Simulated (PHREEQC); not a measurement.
A made-up water analysis in mg/kgw, 25 °C, pH 2.13, pe 10:

| constituent | mg/kgw |
|---|---|
| Na | 636 |
| K | 22.7 |
| Ca | 465 |
| Mg | 121 |
| Cl | 485 |
| S(6) as SO4 | 3460 |
| Al | 132 |

Cl is adjusted to close the charge balance.
Valence states are taken as typed.

All values are PHREEQC results (ion-association model, phreeqc.dat), not measurements.

Give the saturation index SI = log(IAP/K) of Gypsum (CaSO4:2H2O), Halite (NaCl), Gibbsite (Al(OH)3), before anything precipitates. Which could form?

Gypsum -0.10; Halite -5.07; Gibbsite -5.63. All of them are undersaturated. (pH 2.13.)

A positive SI says that a solid can form, not how fast.
